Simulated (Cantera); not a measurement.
Feed: 1 mol C2F6, at 0.860 bar.

Method: chemical equilibrium by Gibbs-energy minimisation in Cantera with the NASA 1993 tables (ideal gas, pure condensed phases). Candidate condensed phases: C; 13 gas species. The feed counts by its element totals alone. The tables' values for C2F4 are old estimates; treat these amounts as uncertain. Gases not in the tables: C2F6 and larger saturated fluorocarbons. Equilibrium is a limit: real reactors are often held back by kinetics, nucleation or transport. All values below are at 2350 K.

Base state: CF4 0.832, CF2 0.128, F 0.0207, CF3 0.0195, CF 0.000413, C2F4 5.91e-5 (mole fractions); condensed: C(graphite).

Task: What changes in the equilibrium state with this change: C2F6 replaced by CCl4?

Result: 
```tsv
species	before	after
Cl	0	0.876
Cl2	0	0.124
C2Cl2	0	0.000537
CF4	0.832	0
CF2	0.128	0
F	0.0207	0
CF3	0.0195	0
CF	0.000413	0
CCl2	0	6.40e-5
C2F4	5.91e-5	0
C(graphite), mol	0.395	0.996
```
